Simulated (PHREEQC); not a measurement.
Part of a PHREEQC output (ion-association model, phreeqc.dat) (species under 1e-09 mol/kgw left out):

```
Initial solution 1.

-----------------------------Solution composition------------------------------

	Elements           Molality       Moles

	B                 2.900e-03   2.900e-03
	Cl                7.100e-05   7.100e-05
	K                 5.001e-01   5.001e-01
	P                 2.500e-01   2.500e-01

----------------------------Description of solution----------------------------

                                       pH  =   8.714      Charge balance
                                       pe  =   4.000
    Specific Conductance (µS/cm,  33°C)  = 39601
                        Density (g/cm³)  =   1.02988
                               Volume (L)  =   1.01345
                        Activity of water  =   0.988
                 Ionic strength (mol/kgw)  =   6.822e-01
                       Mass of water (kg)  =   1.000e+00
                 Total alkalinity (eq/kg)  =   2.500e-01
                       Temperature (°C)  =  33.00
                  Electrical balance (eq)  =  -1.444e-15
 Percent error, 100*(Cat-|An|)/(Cat+|An|)  =  -0.00
                               Iterations  =   9
                                  Total H  = 1.112712e+02
                                  Total O  = 5.651493e+01

----------------------------Distribution of species----------------------------

                                               Log       Log       Log    mole V
   Species          Molality    Activity  Molality  Activity     Gamma  cm³/mol

   OH-             1.537e-05   9.291e-06    -4.813    -5.032    -0.219     -2.33
   H+              2.572e-09   1.934e-09    -8.590    -8.714    -0.124      0.00
   H2O             5.551e+01   9.878e-01     1.744    -0.005     0.000     18.11
B             2.900e-03
   H3BO3           1.884e-03   2.205e-03    -2.725    -2.657     0.068     39.78
   H2BO3-          1.016e-03   7.563e-04    -2.993    -3.121    -0.128     (0)
Cl            7.100e-05
   Cl-             7.100e-05   4.446e-05    -4.149    -4.352    -0.203     18.99
K             5.001e-01
   K+              4.663e-01   2.885e-01    -0.331    -0.540    -0.208      9.89
   KHPO4-          3.382e-02   2.271e-02    -1.471    -1.644    -0.173     39.25
P             2.500e-01
   HPO4-2          2.136e-01   4.037e-02    -0.670    -1.394    -0.724      9.63
   KHPO4-          3.382e-02   2.271e-02    -1.471    -1.644    -0.173     39.25
   H2PO4-          1.792e-03   1.204e-03    -2.747    -2.919    -0.173     34.68
   PO4-3           7.613e-04   1.100e-05    -3.118    -4.959    -1.840    -17.50

------------------------------Saturation indices-------------------------------

  Phase               SI** log IAP   log K(306 K,   1 atm)

  H2(g)           -25.49    -28.61   -3.12  H2
  H2O(g)           -1.31     -0.01    1.30  H2O
  O2(g)           -29.71    -32.65   -2.95  O2
  Sylvite          -5.83     -4.89    0.94  KCl

**For a gas, SI = log10(fugacity). Fugacity = pressure * phi / 1 atm.
  For ideal gases, phi = 1.
```

Question: What share of the B does its main species hold, and what mean charge does dissolved B carry?

Answer: H3BO3 holds 65 % of the B; over all its species the charge per B is -0.35.

This is a speciation only: nothing precipitates in the calculation. Complexes and solids missing from the database can't appear. Rows of some solids may be left out of the saturation table. The pe isn't typed and stays at its default of 4, so the indices of metals, sulfur and redox gases mean little. The printed conductance leaves out ions that have no diffusion coefficient in the database. Solids whose constants lack an enthalpy keep their 25 °C log K in the table.
